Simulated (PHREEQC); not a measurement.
## Metal-bearing waste water

Consider water at 25 °C with 0.65 mmol/kgw Pb(NO3)2 and 0.16 mmol/kgw NaH2PO4. Closed to the air; pH follows from the charge balance.

Model: ion-association model, wateq4f.dat, run in PHREEQC.

pH: 5.34
ionic strength: 0.00209 mol/kgw

| species | molality | activity | log γ |
|---|---|---|---|
| NO3- | 0.00129 | 0.00122 | -0.022 |
| Pb+2 | 0.000638 | 0.000521 | -0.088 |
| Na+ | 0.000160 | 0.000152 | -0.022 |
| H2PO4- | 0.000157 | 0.000150 | -0.022 |
| PbNO3+ | 9.93e-6 | 9.44e-6 | -0.022 |
| H+ | 4.78e-6 | 4.56e-6 | -0.021 |
| HPO4-2 | 2.49e-6 | 2.04e-6 | -0.087 |

Precipitation was switched off in this run. Examples of supersaturated solids here: Hxypyromorphite. Others may be too. Species that the database lacks are ignored. H3PO4, which wateq4f.dat lacks, is added to it with the constant of phreeqc.dat. The database has no phosphate complexes of Pb.
